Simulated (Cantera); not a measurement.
# Dilute partial oxidation

A perfectly stirred reactor is fed with C2H6 : O2 : N2 = 0.016 : 0.014 : 1 (molar parts), at 7.90 atm; it is held at 1450 K, and followed from long to short residence time.

Model: GRI-Mech 3.0 (53 species, 325 reactions), integrated in Cantera.

```json
[
 {"τ (s)": "1.0", "x C2H6": "2.59e-5", "x O2": "0.000166", "x NO2": "<1e-12", "x H2": "0.0178", "x H2O": "0.0102", "x N2O": "1.06e-9"},
 {"τ (s)": "0.49", "x C2H6": "3.99e-5", "x O2": "0.000244", "x NO2": "1.40e-12", "x H2": "0.0180", "x H2O": "0.0103", "x N2O": "1.78e-9"},
 {"τ (s)": "0.23", "x C2H6": "6.16e-5", "x O2": "0.000353", "x NO2": "2.70e-12", "x H2": "0.0185", "x H2O": "0.0102", "x N2O": "2.92e-9"},
 {"τ (s)": "0.11", "x C2H6": "9.26e-5", "x O2": "0.000495", "x NO2": "4.85e-12", "x H2": "0.0190", "x H2O": "0.0101", "x N2O": "4.49e-9"},
 {"τ (s)": "0.051", "x C2H6": "0.000141", "x O2": "0.000696", "x NO2": "8.57e-12", "x H2": "0.0193", "x H2O": "0.00993", "x N2O": "6.65e-9"},
 {"τ (s)": "0.024", "x C2H6": "0.000213", "x O2": "0.000965", "x NO2": "1.46e-11", "x H2": "0.0195", "x H2O": "0.00970", "x N2O": "9.30e-9"},
 {"τ (s)": "0.011", "x C2H6": "0.000331", "x O2": "0.00135", "x NO2": "2.50e-11", "x H2": "0.0194", "x H2O": "0.00936", "x N2O": "1.26e-8"},
 {"τ (s)": "0.0054", "x C2H6": "0.000499", "x O2": "0.00184", "x NO2": "4.01e-11", "x H2": "0.0190", "x H2O": "0.00895", "x N2O": "1.58e-8"},
 {"τ (s)": "0.0025", "x C2H6": "0.000790", "x O2": "0.00257", "x NO2": "6.53e-11", "x H2": "0.0181", "x H2O": "0.00838", "x N2O": "1.93e-8"},
 {"τ (s)": "0.0012", "x C2H6": "0.00124", "x O2": "0.00356", "x NO2": "9.94e-11", "x H2": "0.0168", "x H2O": "0.00768", "x N2O": "2.17e-8"},
 {"τ (s)": "0.00056", "x C2H6": "0.00201", "x O2": "0.00502", "x NO2": "1.40e-10", "x H2": "0.0149", "x H2O": "0.00672", "x N2O": "2.19e-8"}
]
```
x: mole fraction; the columns are a selection and need not sum to one.
